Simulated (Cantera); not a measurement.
Standard-state values (1 bar) from the NASA 1993 polynomials, evaluated with Cantera. Values are per mole of reaction as written; species without (g) are pure solids or liquids, kept so even where they would boil at 1 bar.

Between 300 and 548 K, where is each reaction favourable under standard conditions?
- 4 TiCl₄ + C = 4 TiCl₃(g) + CCl₄(g)
- 2 CHCl₃(g) + 2 Ti = H₂(g) + 2 TiCl₃ + 2 C


- 4 TiCl₄ + C = 4 TiCl₃(g) + CCl₄(g): ΔG° is 795 kJ at 300 K and 672 kJ at 548 K; it stays positive (K < 1). ΔH° is 916 kJ and ΔS° 445 J/K at 548 K.
- 2 CHCl₃(g) + 2 Ti = H₂(g) + 2 TiCl₃ + 2 C: ΔG° is -1168 kJ at 300 K and -1115 kJ at 548 K; it stays negative (K > 1). ΔH° is -1226 kJ and ΔS° -201 J/K at 548 K.
